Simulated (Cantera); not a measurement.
Source: NASA polynomial tables (part measured, part estimated), evaluated in Cantera. Values are per mole of reaction as written; species without (g) are pure solids or liquids, kept so even where they would boil at 1 bar.

3 C₂H₆(g) + 2 KOH = CO₂(g) + 5 CH₄(g) + 2 K(g)

| T (K) | ΔH° (kJ) | ΔS° (J/K) | ΔG° (kJ) | log10 K | condensed phases |
|---|---|---|---|---|---|
| 573 | 483.6 | 559.6 | 163.0 | -14.86 | KOH(s) |
| 773 | 451.3 | 511.6 | 55.8 | -3.77 | KOH(l) |
| 973 | ___ | ___ | ___ | ___ | KOH(l) |
| 1173 | 422.9 | 481.8 | -142.3 | 6.34 | KOH(l) |
| 1373 | ___ | ___ | ___ | ___ | KOH(l) |
| 1573 | 400.3 | 465.2 | -331.4 | 11.01 | KOH(l) |
| 1773 | 391.1 | 459.7 | -423.9 | 12.49 | KOH(l) |

Problem. What belongs in the gaps?

Solution. 
- 973, ΔH° (kJ): 436.4
- 973, ΔS° (J/K): 494.5
- 973, ΔG° (kJ): -44.8
- 973, log10 K: 2.40
- 1373, ΔH° (kJ): 410.9
- 1373, ΔS° (J/K): 472.4
- 1373, ΔG° (kJ): -237.7
- 1373, log10 K: 9.04
